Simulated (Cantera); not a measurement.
**Thermodynamics of nitride etching, feed TiN + H2O + H2**

Input: 1 mol TiN, 0.17 mol H2O, a varied amount of H2, at 1.20 Pa.

Method: chemical equilibrium by Gibbs-energy minimisation in Cantera with the NASA 1993 tables (ideal gas, pure condensed phases). Candidate condensed phases: H2O, Ti, TiN, TiO, TiO2, Ti2O3, Ti3O5, Ti4O7; 27 gas species. Mutual solubility and eutectic melting of coexisting phases are not modelled. TiN, TiO: taken at fixed stoichiometry. Condensed phases not in the tables: solid solutions among these carbides, nitrides and lower oxides. Rates play no part.

Task: Map the stable condensed phases over T = 1050, 1100, 1150, 1200, 1250, 1300, 1350, 1400, 1450, 1500, 1550, 1600 K and n(H2) in mol = 2.5, 3.4, 4.8, 6.8, 9.5, 13, 19, 26, 37.

Result: 
```
T in K \ n(H2) in mol
         2.5 3.4 4.8 6.8 9.5  13  19  26  37
   1600    A   A   A   A   A   A   A   A   A
   1550    B   B   C   A   A   A   A   A   A
   1500    B   B   B   B   B   B   C   A   A
   1450    B   B   B   B   B   B   B   B   B
   1400    B   B   B   B   B   B   B   B   B
   1350    B   B   B   B   B   B   B   B   B
   1300    B   B   B   B   B   B   B   B   B
   1250    B   B   B   B   B   B   B   B   B
   1200    B   B   B   B   B   B   B   B   B
   1150    B   B   B   B   B   B   B   B   B
   1100    B   B   B   B   B   B   B   B   B
   1050    B   B   B   B   B   B   B   B   B
```
A: TiN + TiO; B: TiN + Ti2O3; C: TiN + TiO + Ti2O3.
